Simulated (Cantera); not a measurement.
Ignition delay

Mixture: C2H4 : O2 : N2 = 1 : 11 : 34.5 (molar parts), equivalence ratio 0.27, at 0.650 bar, adiabatic and at constant volume. Ignition delay is the time to a rise of 400 K.

Model: GRI-Mech 3.0 (53 species, 325 reactions), integrated in Cantera. GRI-Mech 3.0 was tuned for natural gas; its chemistry of ethylene as a main component is partial and can be far from experiment. Where the delays flatten at high temperature, the 400 K rule measures the pace of heat release, not the induction time.

| T0 (K) | delay (ms) |
|---|---|
| 1300 | 0.186 |
| 1400 | 0.110 |
| 1500 | 0.0727 |
| 1600 | 0.0514 |
| 1700 | 0.0382 |
| 1800 | 0.0296 |
| 1900 | 0.0247 |
| 2000 | 0.0314 |
